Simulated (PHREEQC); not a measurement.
PHREEQC input (ion-association model, wateq4f.dat):

```
SOLUTION 1
  temp 25
  units mmol/kgw
  pH 3.44
  pe 12.5
  Na 9.91
  K 3.42
  Ca 15.9
  Mg 3.87
  Cl 20.5
  S(6) 24.4
  Al 6.44
  Cu(2) 0.477
  Fe(3) 0.128
  N(5) 0.547
END
```

Output (species under 1e-12 mol/kgw left out):

```
Initial solution 1.

-----------------------------Solution composition------------------------------

	Elements           Molality       Moles

	Al                6.440e-03   6.440e-03
	Ca                1.590e-02   1.590e-02
	Cl                2.050e-02   2.050e-02
	Cu(2)             4.770e-04   4.770e-04
	Fe(3)             1.280e-04   1.280e-04
	K                 3.420e-03   3.420e-03
	Mg                3.870e-03   3.870e-03
	N(5)              5.470e-04   5.470e-04
	Na                9.910e-03   9.910e-03
	S(6)              2.440e-02   2.440e-02

----------------------------Description of solution----------------------------

                                       pH  =   3.440
                                       pe  =  12.500
                        Activity of water  =   0.999
                 Ionic strength (mol/kgw)  =   7.821e-02
                       Mass of water (kg)  =   1.000e+00
                 Total alkalinity (eq/kg)  =  -8.268e-04
                       Temperature (°C)  =  25.00
                  Electrical balance (eq)  =   4.252e-03
 Percent error, 100*(Cat-|An|)/(Cat+|An|)  =   4.40
                               Iterations  =  10
                                  Total H  = 1.110132e+02
                                  Total O  = 5.560555e+01

----------------------------Distribution of species----------------------------

                                               Log       Log       Log    mole V
   Species          Molality    Activity  Molality  Activity     Gamma  cm³/mol

   H+              4.346e-04   3.631e-04    -3.362    -3.440    -0.078      0.00
   OH-             3.531e-11   2.754e-11   -10.452   -10.560    -0.108     (0)
   H2O             5.551e+01   9.987e-01     1.744    -0.001     0.000     18.07
Al            6.440e-03
   AlSO4+          4.541e-03   3.599e-03    -2.343    -2.444    -0.101     (0)
   Al+3            1.191e-03   2.362e-04    -2.924    -3.627    -0.703     (0)
   Al(SO4)2-       6.919e-04   5.484e-04    -3.160    -3.261    -0.101     (0)
   AlOH+2          1.553e-05   6.454e-06    -4.809    -5.190    -0.381     (0)
   AlHSO4+2        2.897e-07   1.159e-07    -6.538    -6.936    -0.398     (0)
   Al(OH)2+        1.733e-07   1.391e-07    -6.761    -6.857    -0.095     (0)
   Al(OH)3         5.539e-11   5.640e-11   -10.257   -10.249     0.008     (0)
Ca            1.590e-02
   Ca+2            1.139e-02   4.768e-03    -1.944    -2.322    -0.378     (0)
   CaSO4           4.502e-03   4.584e-03    -2.347    -2.339     0.008     (0)
   CaHSO4+         1.226e-05   9.750e-06    -4.912    -5.011    -0.099     (0)
   CaOH+           2.690e-12   2.176e-12   -11.570   -11.662    -0.092     (0)
Cl            2.050e-02
   Cl-             2.049e-02   1.603e-02    -1.688    -1.795    -0.107     (0)
   CuCl+           7.800e-06   6.134e-06    -5.108    -5.212    -0.104     (0)
   FeCl+2          1.058e-06   4.301e-07    -5.976    -6.366    -0.391     (0)
   CuCl2           5.185e-08   5.279e-08    -7.285    -7.277     0.008     (0)
   FeCl2+          3.871e-08   3.078e-08    -7.412    -7.512    -0.099     (0)
   FeCl3           4.845e-11   4.933e-11   -10.315   -10.307     0.008     (0)
   CuCl3-          3.817e-12   3.002e-12   -11.418   -11.523    -0.104     (0)
Cu(2)         4.770e-04
   Cu+2            3.317e-04   1.422e-04    -3.479    -3.847    -0.368     (0)
   CuSO4           1.374e-04   1.399e-04    -3.862    -3.854     0.008     (0)
   CuCl+           7.800e-06   6.134e-06    -5.108    -5.212    -0.104     (0)
   CuCl2           5.185e-08   5.279e-08    -7.285    -7.277     0.008     (0)
   CuOH+           4.974e-09   3.912e-09    -8.303    -8.408    -0.104     (0)
   Cu(OH)2         2.208e-11   2.248e-11   -10.656   -10.648     0.008     (0)
   Cu2(OH)2+2      1.674e-11   6.697e-12   -10.776   -11.174    -0.398     (0)
   CuCl3-          3.817e-12   3.002e-12   -11.418   -11.523    -0.104     (0)
Fe(3)         1.280e-04
   FeSO4+          5.880e-05   4.695e-05    -4.231    -4.328    -0.098     (0)
   FeOH+2          3.883e-05   1.578e-05    -4.411    -4.802    -0.391     (0)
   Fe(OH)2+        1.791e-05   1.438e-05    -4.747    -4.842    -0.095     (0)
   Fe(SO4)2-       6.224e-06   4.950e-06    -5.206    -5.305    -0.099     (0)
   Fe+3            4.482e-06   8.887e-07    -5.349    -6.051    -0.703     (0)
   FeCl+2          1.058e-06   4.301e-07    -5.976    -6.366    -0.391     (0)
   Fe2(OH)2+4      2.620e-07   6.705e-09    -6.582    -8.174    -1.592     (0)
   FeHSO4+2        1.141e-07   4.565e-08    -6.943    -7.341    -0.398     (0)
   FeCl2+          3.871e-08   3.078e-08    -7.412    -7.512    -0.099     (0)
   Fe3(OH)4+5      6.187e-09   2.014e-11    -8.209   -10.696    -2.487     (0)
   Fe(OH)3         5.004e-09   5.094e-09    -8.301    -8.293     0.008     (0)
   FeCl3           4.845e-11   4.933e-11   -10.315   -10.307     0.008     (0)
K             3.420e-03
   K+              3.311e-03   2.589e-03    -2.480    -2.587    -0.107     (0)
   KSO4-           1.092e-04   8.767e-05    -3.962    -4.057    -0.095     (0)
Mg            3.870e-03
   Mg+2            2.614e-03   1.132e-03    -2.583    -2.946    -0.363     (0)
   MgSO4           1.256e-03   1.279e-03    -2.901    -2.893     0.008     (0)
   MgOH+           1.389e-11   1.131e-11   -10.857   -10.947    -0.089     (0)
N(5)          5.470e-04
   NO3-            5.470e-04   4.228e-04    -3.262    -3.374    -0.112     (0)
Na            9.910e-03
   Na+             9.678e-03   7.715e-03    -2.014    -2.113    -0.098     (0)
   NaSO4-          2.321e-04   1.863e-04    -3.634    -3.730    -0.095     (0)
S(6)          2.440e-02
   SO4-2           1.194e-02   4.819e-03    -1.923    -2.317    -0.394     (0)
   AlSO4+          4.541e-03   3.599e-03    -2.343    -2.444    -0.101     (0)
   CaSO4           4.502e-03   4.584e-03    -2.347    -2.339     0.008     (0)
   MgSO4           1.256e-03   1.279e-03    -2.901    -2.893     0.008     (0)
   Al(SO4)2-       6.919e-04   5.484e-04    -3.160    -3.261    -0.101     (0)
   NaSO4-          2.321e-04   1.863e-04    -3.634    -3.730    -0.095     (0)
   HSO4-           2.146e-04   1.701e-04    -3.668    -3.769    -0.101     (0)
   CuSO4           1.374e-04   1.399e-04    -3.862    -3.854     0.008     (0)
   KSO4-           1.092e-04   8.767e-05    -3.962    -4.057    -0.095     (0)
   FeSO4+          5.880e-05   4.695e-05    -4.231    -4.328    -0.098     (0)
   CaHSO4+         1.226e-05   9.750e-06    -4.912    -5.011    -0.099     (0)
   Fe(SO4)2-       6.224e-06   4.950e-06    -5.206    -5.305    -0.099     (0)
   AlHSO4+2        2.897e-07   1.159e-07    -6.538    -6.936    -0.398     (0)
   FeHSO4+2        1.141e-07   4.565e-08    -6.943    -7.341    -0.398     (0)

------------------------------Saturation indices-------------------------------

  Phase               SI** log IAP   log K(298 K,   1 atm)

  Al(OH)3(a)       -4.11      6.69   10.80  Al(OH)3
  AlumK            -5.68    -10.85   -5.17  KAl(SO4)2:12H2O
  Alunite           3.94      2.54   -1.40  KAl3(SO4)2(OH)6
  Antlerite        -8.39     -0.10    8.29  Cu3(OH)4SO4
  Atacamite        -6.51      0.83    7.34  Cu2(OH)3Cl
  Basaluminite     -5.13     17.57   22.70  Al4(OH)10SO4
  Boehmite         -1.89      6.69    8.58  AlOOH
  Brochantite     -12.41      2.93   15.34  Cu4(OH)6SO4
  Brucite         -12.91      3.93   16.84  Mg(OH)2
  Chalcanthite     -3.53     -6.17   -2.64  CuSO4:5H2O
  Cu(OH)2          -5.61      3.03    8.64  Cu(OH)2
  Cu2(OH)3NO3      -9.99     -0.75    9.24  Cu2(OH)3NO3
  CuOCuSO4        -14.66     -3.13   11.53  CuO:CuSO4
  CuSO4            -9.17     -6.16    3.01  CuSO4
  Diaspore         -0.19      6.69    6.88  AlOOH
  Epsomite         -3.13     -5.27   -2.14  MgSO4:7H2O
  Fe(OH)2.7Cl.3     5.74      2.70   -3.04  Fe(OH)2.7Cl0.3
  Fe(OH)3(a)       -0.62      4.27    4.89  Fe(OH)3
  Gibbsite         -1.42      6.69    8.11  Al(OH)3
  Goethite          5.27      4.27   -1.00  FeOOH
  Gypsum           -0.06     -4.64   -4.58  CaSO4:2H2O
  H2(g)           -31.88    -35.03   -3.15  H2
  H2O(g)           -1.51     -0.00    1.51  H2O
  Halite           -5.49     -3.91    1.58  NaCl
  Hematite         12.54      8.54   -4.01  Fe2O3
  Jarosite(ss)      4.94     -4.89   -9.83  (K0.77Na0.03H0.2)Fe3(SO4)2(OH)6
  Jarosite-K        4.47     -4.74   -9.21  KFe3(SO4)2(OH)6
  Jarosite-Na       1.02     -4.26   -5.28  NaFe3(SO4)2(OH)6
  JarositeH        -0.20     -5.59   -5.39  (H3O)Fe3(SO4)2(OH)6
  Jurbanite         0.73     -2.50   -3.23  AlOHSO4
  Langite         -13.86      2.93   16.79  Cu4(OH)6SO4:H2O
  Maghemite         2.15      8.54    6.39  Fe2O3
  Melanothallite  -11.17     -7.44    3.73  CuCl2
  Mirabilite       -5.43     -6.55   -1.11  Na2SO4:10H2O
  O2(g)           -19.43    -22.32   -2.89  O2
  Portlandite     -18.24      4.56   22.80  Ca(OH)2
  Tenorite         -4.59      3.03    7.62  CuO
  Thenardite       -6.36     -6.54   -0.18  Na2SO4

**For a gas, SI = log10(fugacity). Fugacity = pressure * phi / 1 atm.
  For ideal gases, phi = 1.
```

This is a speciation only: nothing precipitates in the calculation. Examples of supersaturated solids here: Jarosite-K, Jarosite-Na. Others may be too. Complexes and solids missing from the database can't appear. Rows of some solids may be left out of the saturation table.
